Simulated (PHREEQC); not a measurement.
## Alkaline etch or developer (model solution)

Consider water at 25 °C with 0.18 mol/kgw TMAH, 4.4e-05 mol/kgw K2SiO3 and 0.00012 mol/kgw K2CO3. Closed to the air; pH follows from the charge balance.

Equilibrium calculation in PHREEQC: ion-association model, phreeqc.dat.

Question: Give the saturation index SI = log(IAP/K) of Chalcedony (SiO2), SiO2(a) (SiO2), before anything precipitates. Which could form?

Answer: Chalcedony -4.69; SiO2(a) -5.53. All of them are undersaturated. (pH 13.11.)

(CH3)4N+ isn't in the database: it is added as a free cation with an ion size of 4 Å.

A positive SI says that a solid can form, not how fast.
